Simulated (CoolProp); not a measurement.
Vapour-liquid equilibrium of R125 (1) + CF3OCH3 (HFE-143m) (2) at -6.75 °C; x and y are mole fractions of (1).

The numbers come from the multi-fluid Helmholtz-energy mixture model, Lemmon 2005 and Akasaka 2012; pair parameters Bell 2016 in CoolProp.

Give the bubble pressure and the first vapour's composition at x = 0.2, 0.35, 0.5. Is there an azeotrope?

x = 0.2: 260.9 kPa, y = 0.372; x = 0.35: 309.6 kPa, y = 0.564; x = 0.5: 360.4 kPa, y = 0.707. No azeotrope shows between x = 0.05 and 0.95.

The pair parameters rest on a limited set of measurements; away from them the model extrapolates.
